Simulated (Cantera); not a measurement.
An isothermal, constant-pressure homogeneous reactor starts with C2H6 : O2 : N2 = 0.0064 : 0.009 : 1 (molar parts), at 1498 K and 9.87 atm. Integrator tolerance rtol = 1e-08.

Computed with Cantera and GRI-Mech 3.0 (53 species, 325 reactions).

Task: What does this change do: 0.011 parts H2 added?

Result: 
| quantity | before | after |
|---|---|---|
| x(C2H6) at 6.00 s | 1.05e-7 (gas-phase equilibrium <1e-12) | 1.86e-7 (gas-phase equilibrium <1e-12) |
| x(O2) at 6.00 s | <1e-12 (gas-phase equilibrium <1e-12) | <1e-12 (gas-phase equilibrium <1e-12) |
| x(H2) at 6.00 s | 0.00991 (gas-phase equilibrium 0.0147) | 0.0175 (gas-phase equilibrium 0.0247) |
| x(O) at 6.00 s | <1e-12 (gas-phase equilibrium <1e-12) | <1e-12 (gas-phase equilibrium <1e-12) |
| x(CH4) at 6.00 s | 0.000611 (gas-phase equilibrium 4.08e-9) | 0.00105 (gas-phase equilibrium 1.82e-8) |
| x(HO2) at 6.00 s | <1e-12 (gas-phase equilibrium <1e-12) | <1e-12 (gas-phase equilibrium <1e-12) |

Task: What does this change do: temperature 1498 to 1275 K?

Result: 
```tsv
quantity	before	after
x(C2H6) at 6.00 s	1.05e-7 (gas-phase equilibrium <1e-12)	7.48e-7 (gas-phase equilibrium <1e-12)
x(O2) at 6.00 s	<1e-12 (gas-phase equilibrium <1e-12)	1.50e-11 (gas-phase equilibrium <1e-12)
x(H2) at 6.00 s	0.00991 (gas-phase equilibrium 0.0147)	0.00711 (gas-phase equilibrium 0.0151)
x(O) at 6.00 s	<1e-12 (gas-phase equilibrium <1e-12)	<1e-12 (gas-phase equilibrium <1e-12)
x(CH4) at 6.00 s	0.000611 (gas-phase equilibrium 4.08e-9)	0.00143 (gas-phase equilibrium 1.12e-7)
x(HO2) at 6.00 s	<1e-12 (gas-phase equilibrium <1e-12)	<1e-12 (gas-phase equilibrium <1e-12)
```
